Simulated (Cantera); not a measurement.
Feed: 1 mol C2H6, 0.73 mol CO2, 15 mol H2, equilibrated at 1923.15 K and 2500000 Pa.

Equilibrium computed with Cantera from the NASA thermochemical tables; the gas is ideal and each condensed phase is pure. Candidate condensed phases: C, C6H6, C7H8, C8H18, H2O; 110 gas species. The numbers say what is thermodynamically allowed, not how fast it happens.

Base state: H2 0.912, CO 0.0756, CH4 0.0109, C2H2 (acetylene) 0.000412, H2O 0.000278, H 0.000180, C2H4 9.91e-5, CH3 4.31e-5 (mole fractions); condensed: C(graphite).

Question: What changes in the equilibrium state with this change: temperature from 1923.15 K to 898 K?

Answer: 
```
species             before    after
----------------  --------  -------
H2                   0.912    0.726
CH4                 0.0109    0.179
H2O               0.000278   0.0954
CO                  0.0756  8.81e-5
C2H2 (acetylene)  0.000412    <1e-9
H                 0.000180    <1e-9
C(graphite), mol      1.04        0
```

Question: What changes in the equilibrium state with this change: C2H6 replaced by acetone?

Answer: 
| species | before | after |
|---|---|---|
| H2 | 0.912 | 0.868 |
| CO | 0.0756 | 0.121 |
| CH4 | 0.0109 | 0.00989 |
| CO2 | 5.36e-6 | 1.37e-5 |
| H2O | 0.000278 | 0.000423 |
| C2H4 | 9.91e-5 | 8.97e-5 |
| C(graphite), mol | 1.04 | 1.06 |
The feed counts by its element totals alone.
